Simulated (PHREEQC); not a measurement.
0.56 mol of Quartz (SiO2) reacts with 1 kg of water at 80 °C by the database's rate law, with 12 m² per mol, salt factor 1. Oxygen alone is held at its pressure in air (log pO2 = -0.68). The system is closed to CO2. No other solid was allowed to form.

The numbers come from PHREEQC with the ion-association model, phreeqc.dat.

| time (s) | pH | dissolved Si (mol/kgw) | SI of Quartz |
|---|---|---|---|
| 400000 | 6.29 | 1.53e-5 | -1.52 |
| 634000 | 6.28 | 2.41e-5 | -1.32 |
| 1000000 | 6.28 | 3.75e-5 | -1.13 |
| 1590000 | (withheld) | 5.83e-5 | -0.94 |
| 2520000 | (withheld) | 8.92e-5 | -0.75 |
| 4000000 | (withheld) | 0.000134 | -0.58 |
| 6340000 | (withheld) | 0.000195 | -0.41 |
| 1.00e7 | (withheld) | 0.000272 | -0.27 |
| 1.59e7 | (withheld) | 0.000357 | -0.15 |
| 2.52e7 | (withheld) | 0.000433 | -0.07 |
| 4.00e7 | 6.13 | 0.000482 | -0.02 |
| 6.34e7 | 6.13 | 0.000502 | 0.00 |
| 1.00e8 | 6.13 | 0.000505 | 0.00 |
| 1.59e8 | 6.13 | 0.000505 | 0.00 |
| 2.52e8 | 6.13 | 0.000505 | 0.00 |
| 4.00e8 | 6.13 | 0.000505 | 0.00 |

### Question
What belongs in the gaps?

### Answer

- 1590000, pH: 6.27
- 2520000, pH: 6.25
- 4000000, pH: 6.24
- 6340000, pH: 6.21
- 1.00e7, pH: 6.19
- 1.59e7, pH: 6.17
- 2.52e7, pH: 6.15

Complexes and solids missing from the database can't appear. At this temperature some constants are extrapolated from 25 °C, and those without enthalpy data are left unchanged.
